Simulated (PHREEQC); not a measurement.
Consider water at 25 °C with 0.066 mol/kgw HF, 0.13 mol/kgw (NH4)2SiF6 and 0.0036 mol/kgw H3AsO4. It is in equilibrium with CO2 at log p = -3.4 (atm). Otherwise closed; pH follows from the charge balance.

The numbers come from PHREEQC with the ion-association model, wateq4f.dat.

No solid was allowed to form.

**Question.** What pH, activity of water, ionic strength does the model give?

**Answer.** pH 2.12; activity of water 0.992; ionic strength 0.400 mol/kgw.

**Question.** In which forms is F present?

**Answer.** SiF6-2 92 %, HF 5.3 %, H2F2 1.4 %, F- 0.8 % of the F.

SiF6-2 is the database's only silicon fluoride.
